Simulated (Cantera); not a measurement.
A perfectly stirred reactor is fed with 4.42 % C2H6, 20.1 % O2, 75.5 % N2, equivalence ratio 0.77, at 3.26 atm; it is adiabatic with a 473 K inlet, and is followed from long to short residence time, starting on the burning branch (τ in s: 0.037, 0.015, 0.0061, 0.0025, 0.00099, 0.0004, 0.00016, 6.5e-05, 2.6e-05, 1.1e-05, 4.2e-06).

Model: GRI-Mech 3.0 (53 species, 325 reactions), integrated in Cantera.

One state of this run: T (K) = 1948; x C2H6 = 3.98e-5; x O2 = 0.0521; x C2H = 9.34e-8; x C2H4 = 4.43e-5; x CH2O = 2.86e-5. x: mole fraction; the columns are a selection and need not sum to one.

### Question
Which value of τ (s) does it belong to?
A) 0.037
B) 0.015
C) 0.00016
D) 0.0061

### Answer
C, 0.00016
